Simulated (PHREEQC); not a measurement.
Predominance of Ag at 40 °C: total Ag 2e-06 mol/kgw, in an inert sodium salt; pH is set by adding NaOH or an inert acid, and the ionic strength runs from 0.010 to 0.46 mol/kgw over the map. No CO2 enters from the air. The second axis is pe, inside the stability field of water, with full redox equilibrium. The run lets Ag2O, AgMetal precipitate or redissolve, and no other solid.  Each point names the form that holds most of the Ag.

Model: ion-association model, wateq4f.dat, run in PHREEQC.

Which form predominates at each of these points? (1) pH 4, pe 9.5 (Eh 0.59 V); (2) pH 3, pe 9.5 (Eh 0.59 V); (3) pH 6, pe 0.5 (Eh 0.03 V); (4) pH 10, pe -5.5 (Eh -0.34 V).

(1) Ag+; (2) Ag+; (3) AgMetal (solid); (4) AgMetal (solid).

Phases and species missing from the database can't appear, and slow reactions may keep a real system off this map. Constants without temperature data keep their 25 °C values here.
